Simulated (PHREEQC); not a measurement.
Part of a PHREEQC output (ion-association model, wateq4f.dat) (species under 1e-09 mol/kgw left out):

```
Initial solution 1.

-----------------------------Solution composition------------------------------

	Elements           Molality       Moles

	Al                3.000e-02   3.000e-02
	Cl                9.000e-02   9.000e-02
	Na                7.600e-04   7.600e-04
	S(6)              3.800e-04   3.800e-04
	Si                2.900e-07   2.900e-07

----------------------------Description of solution----------------------------

                                       pH  =   3.733      Charge balance
                                       pe  =   4.000
                        Activity of water  =   0.998
                 Ionic strength (mol/kgw)  =   1.788e-01
                       Mass of water (kg)  =   1.000e+00
                 Total alkalinity (eq/kg)  =  -1.203e-15
                       Temperature (°C)  =   8.70
                  Electrical balance (eq)  =   2.057e-14
 Percent error, 100*(Cat-|An|)/(Cat+|An|)  =   0.00
                               Iterations  =  12
                                  Total H  = 1.110129e+02
                                  Total O  = 5.550797e+01

----------------------------Distribution of species----------------------------

                                               Log       Log       Log    mole V
   Species          Molality    Activity  Molality  Activity     Gamma  cm³/mol

   H+              2.297e-04   1.851e-04    -3.639    -3.733    -0.094      0.00
   H2O             5.551e+01   9.979e-01     1.744    -0.001     0.000     18.02
Al            3.000e-02
   Al+3            2.946e-02   4.219e-03    -1.531    -2.375    -0.844     (0)
   AlSO4+          3.102e-04   2.301e-04    -3.508    -3.638    -0.130     (0)
   AlOH+2          2.284e-04   7.530e-05    -3.641    -4.123    -0.482     (0)
   Al(OH)2+        8.725e-07   6.611e-07    -6.059    -6.180    -0.120     (0)
   Al(SO4)2-       1.953e-07   1.449e-07    -6.709    -6.839    -0.130     (0)
   AlHSO4+2        1.035e-08   3.395e-09    -7.985    -8.469    -0.484     (0)
Cl            9.000e-02
   Cl-             9.000e-02   6.534e-02    -1.046    -1.185    -0.139     (0)
Na            7.600e-04
   Na+             7.599e-04   5.738e-04    -3.119    -3.241    -0.122     (0)
   NaSO4-          7.338e-08   5.560e-08    -7.134    -7.255    -0.120     (0)
S(6)          3.800e-04
   AlSO4+          3.102e-04   2.301e-04    -3.508    -3.638    -0.130     (0)
   SO4-2           6.896e-05   2.157e-05    -4.161    -4.666    -0.505     (0)
   HSO4-           3.761e-07   2.790e-07    -6.425    -6.554    -0.130     (0)
   Al(SO4)2-       1.953e-07   1.449e-07    -6.709    -6.839    -0.130     (0)
   NaSO4-          7.338e-08   5.560e-08    -7.134    -7.255    -0.120     (0)
   AlHSO4+2        1.035e-08   3.395e-09    -7.985    -8.469    -0.484     (0)
Si            2.900e-07
   H4SiO4          2.900e-07   3.022e-07    -6.538    -6.520     0.018     (0)

------------------------------Saturation indices-------------------------------

  Phase               SI** log IAP   log K(281 K,   1 atm)

  Al(OH)3(a)       -3.10      8.82   11.92  Al(OH)3
  Analcime        -14.72    -28.19  -13.47  NaAlSi2O6:H2O
  Basaluminite      0.45     23.15   22.70  Al4(OH)10SO4
  Boehmite         -0.96      8.82    9.78  AlOOH
  Chalcedony       -2.77     -6.52   -3.75  SiO2
  Cristobalite     -2.70     -6.52   -3.82  SiO2
  Diaspore          0.90      8.82    7.93  AlOOH
  Gibbsite         -0.26      8.82    9.08  Al(OH)3
  H2(g)           -15.47    -18.54   -3.08  H2
  H2O(g)           -1.96     -0.00    1.96  H2O
  Halite           -5.97     -4.43    1.54  NaCl
  Halloysite       -9.58      4.61   14.19  Al2Si2O5(OH)4
  Jurbanite        -0.08     -3.31   -3.23  AlOHSO4
  Kaolinite        -4.33      4.61    8.93  Al2Si2O5(OH)4
  Mirabilite       -9.24    -11.16   -1.92  Na2SO4:10H2O
  O2(g)           -58.11    -60.87   -2.75  O2
  Pyrophyllite     -9.05    -57.37  -48.31  Al2Si4O10(OH)2
  Quartz           -2.28     -6.52   -4.23  SiO2
  Silicagel        -3.31     -6.52   -3.21  SiO2
  SiO2(a)          -3.66     -6.52   -2.85  SiO2
  Thenardite      -10.99    -11.15   -0.15  Na2SO4

**For a gas, SI = log10(fugacity). Fugacity = pressure * phi / 1 atm.
  For ideal gases, phi = 1.
```

Task: What share of the S does its main species hold, and what mean charge does dissolved S carry?

Result: AlSO4+ holds 82 % of the S; over all its species the charge per S is 0.45.

This is a speciation only: nothing precipitates in the calculation. Species that the database lacks are ignored. Constants without temperature data keep their 25 °C values here. Rows of some solids may be left out of the saturation table. The pe isn't typed and stays at its default of 4, so the indices of metals, sulfur and redox gases mean little. Solids whose constants lack an enthalpy keep their 25 °C log K in the table.
